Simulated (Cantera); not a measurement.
Predominance diagram of Fe at 1327 °C against the partial pressures of O2 and H2O (log10, bar). Standard-state values (1 bar) from the NASA 1993 polynomials, evaluated with Cantera. Candidates: Fe(γ), FeO(s), Fe2O3(s), Fe3O4(s). Only these pure phases compete in this equilibrium. FeO: taken at fixed stoichiometry.

```
log p(H2O) \ log p(O2)
        columns: -20, -19, -18.1, -17.1, -16.2, -15.2, -14.3, -13.3, -12.4, -11.4, -10.5, -9.5, -8.6, -7.6, -6.7, -5.7, -4.8, -3.8, -2.9, -1.9, -1, 0
      1  A A A A A A A A A A A B B B C C C C C C D D
   -0.4  A A A A A A A A E E B B B B C C C C C C D D
   -1.7  A A A A A E E E E E B B B B C C C C C C D D
   -3.1  A A E E E E E E E E B B B B C C C C C C D D
   -4.5  E E E E E E E E E E B B B B C C C C C C D D
   -5.8  E E E E E E E E E E B B B B C C C C C C D D
   -7.2  E E E E E E E E E E B B B B C C C C C C D D
   -8.5  E E E E E E E E E E B B B B C C C C C C D D
   -9.9  E E E E E E E E E E B B B B C C C C C C D D
  -11.3  E E E E E E E E E E B B B B C C C C C C D D
  -12.6  E E E E E E E E E E B B B B C C C C C C D D
    -14  E E E E E E E E E E B B B B C C C C C C D D
```

A: out of reach (another gas would pass 10 bar, or a non-metal would condense); B: FeO(s); C: Fe3O4(s); D: Fe2O3(s); E: Fe(γ).
